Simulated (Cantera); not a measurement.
**Reactions in the system Li-N-O**

Source: NASA polynomial tables (part measured, part estimated), evaluated in Cantera. Values are per mole of reaction as written; species without (g) are pure solids or liquids, kept so even where they would boil at 1 bar.

Li₂O + 2 Li₃N ⇌ 8 Li(g) + N₂O(g)

| T (K) | ΔH° (kJ) | ΔS° (J/K) | ΔG° (kJ) | log10 K |
|---|---|---|---|---|
| 400 | 2282.3 | 1162.8 | 1817.1 | -237.29 |
| 450 | 2280.5 | 1158.8 | 1759.1 | -204.19 |
| 500 | 2278.2 | 1153.9 | 1701.3 | -177.73 |
| 550 | 2275.4 | 1148.5 | 1643.7 | -156.10 |
| 600 | 2272.0 | 1142.7 | 1586.4 | -138.11 |
| 650 | 2268.2 | 1136.5 | 1529.4 | -122.91 |
| 700 | 2263.8 | 1130.1 | 1472.8 | -109.90 |

3 Li₃N + NO₂(g) ⇌ 9 Li + 2 N₂O(g)

| T (K) | ΔH° (kJ) | ΔS° (J/K) | ΔG° (kJ) | log10 K | condensed phases |
|---|---|---|---|---|---|
| 400 | 626.1 | 283.9 | 512.5 | -66.93 | Li₃N(s), Li(s) |
| 450 | 627.7 | 287.8 | 498.2 | -57.83 | Li₃N(s), Li(s) |
| 500 | 656.4 | 350.9 | 481.0 | -50.25 | Li₃N(s), Li(l) |
| 550 | 657.4 | 352.8 | 463.4 | -44.01 | Li₃N(s), Li(l) |
| 600 | 657.7 | 353.2 | 445.8 | -38.81 | Li₃N(s), Li(l) |
| 650 | 657.2 | 352.4 | 428.1 | -34.40 | Li₃N(s), Li(l) |
| 700 | 656.0 | 350.6 | 410.5 | -30.63 | Li₃N(s), Li(l) |
